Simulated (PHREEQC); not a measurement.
PHREEQC input (ion-association model, phreeqc.dat):

```
SOLUTION 1
  temp 20
  units mol/kgw
  pH 7 charge
  F 0.315
  N(-3) 0.28
END
```

Output (species under 1e-10 mol/kgw left out):

```
Initial solution 1.

-----------------------------Solution composition------------------------------

	Elements           Molality       Moles

	F                 3.150e-01   3.150e-01
	N(-3)             2.800e-01   2.800e-01

----------------------------Description of solution----------------------------

                                       pH  =   4.111      Charge balance
                                       pe  =   4.000
    Specific Conductance (µS/cm,  20°C)  = 23957
                        Density (g/cm³)  =   1.00382
                               Volume (L)  =   1.00723
                        Activity of water  =   0.990
                 Ionic strength (mol/kgw)  =   2.801e-01
                       Mass of water (kg)  =   1.000e+00
                 Total alkalinity (eq/kg)  =  -3.500e-02
                       Temperature (°C)  =  20.00
                  Electrical balance (eq)  =  -2.436e-12
 Percent error, 100*(Cat-|An|)/(Cat+|An|)  =  -0.00
                               Iterations  =   7
                                  Total H  = 1.121674e+02
                                  Total O  = 5.550622e+01

----------------------------Distribution of species----------------------------

                                               Log       Log       Log    mole V
   Species          Molality    Activity  Molality  Activity     Gamma  cm³/mol

   H+              9.852e-05   7.745e-05    -4.006    -4.111    -0.105      0.00
   OH-             1.284e-10   8.752e-11    -9.891   -10.058    -0.167     -3.58
   H2O             5.551e+01   9.902e-01     1.744    -0.004     0.000     18.05
F             3.150e-01
   F-              2.631e-01   1.793e-01    -0.580    -0.747    -0.167     -0.94
   HF              1.786e-02   1.905e-02    -1.748    -1.720     0.028     12.26
   HF2-            1.705e-02   1.256e-02    -1.768    -1.901    -0.133     22.26
N(-3)         2.800e-01
   NH4+            2.800e-01   1.822e-01    -0.553    -0.740    -0.187     18.12
   NH3             8.772e-07   9.357e-07    -6.057    -6.029     0.028     24.19

------------------------------Saturation indices-------------------------------

  Phase               SI** log IAP   log K(293 K,   1 atm)

  H2(g)           -16.26    -19.35   -3.09  H2
  H2O(g)           -1.64     -0.00    1.63  H2O
  NH3(g)           -7.93     -6.03    1.90  NH3
  O2(g)           -52.48    -55.33   -2.85  O2

**For a gas, SI = log10(fugacity). Fugacity = pressure * phi / 1 atm.
  For ideal gases, phi = 1.
```

No solid was allowed to form. Rows of some solids may be left out of the saturation table. The pe isn't typed and stays at its default of 4, so the indices of metals, sulfur and redox gases mean little. The printed conductance leaves out ions that have no diffusion coefficient in the database.
